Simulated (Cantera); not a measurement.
**Stirred combustor or abatement burner**

A perfectly stirred reactor is fed with 8.71 % C2H4, 22.2 % O2, 69.1 % N2, equivalence ratio 1.2, at 520000 Pa; it is adiabatic with a 798 K inlet, and is followed from long to short residence time, starting on the burning branch (τ in s: 0.11, 0.036, 0.012, 0.0041, 0.0014, 0.00046, 0.00015, 5.1e-05, 1.7e-05).

Model: GRI-Mech 3.0 (53 species, 325 reactions), integrated in Cantera. GRI-Mech 3.0 was tuned for natural gas; its chemistry of ethylene as a main component is partial and can be far from experiment.

| τ (s) | T (K) | x C2H4 | x O2 | x CO2 | x HCO | x CH3 | x CH4 |
|---|---|---|---|---|---|---|---|
| 0.11 | 2799 | 4.90e-8 | 0.00564 | 0.0871 | 1.89e-7 | 2.32e-8 | 5.18e-9 |
| 0.036 | 2799 | 1.49e-7 | 0.00567 | 0.0871 | 1.95e-7 | 7.06e-8 | 1.57e-8 |
| 0.012 | 2798 | 4.46e-7 | 0.00576 | 0.0870 | 2.16e-7 | 2.09e-7 | 4.64e-8 |
| 0.0041 | 2795 | 1.29e-6 | 0.00600 | 0.0868 | 2.74e-7 | 5.95e-7 | 1.30e-7 |
| 0.0014 | 2787 | 3.63e-6 | 0.00661 | 0.0862 | 4.43e-7 | 1.62e-6 | 3.41e-7 |
| 0.00046 | 2762 | 1.02e-5 | 0.00800 | 0.0845 | 9.57e-7 | 4.24e-6 | 8.22e-7 |
| 0.00015 | 2707 | 2.75e-5 | 0.0106 | 0.0807 | 2.47e-6 | 1.02e-5 | 1.75e-6 |
| 5.1e-5 | 2620 | 7.01e-5 | 0.0144 | 0.0749 | 6.52e-6 | 2.32e-5 | 3.57e-6 |
| 1.7e-5 | 2510 | 0.000193 | 0.0198 | 0.0673 | 1.82e-5 | 5.83e-5 | 8.89e-6 |
x: mole fraction; the columns are a selection and need not sum to one.
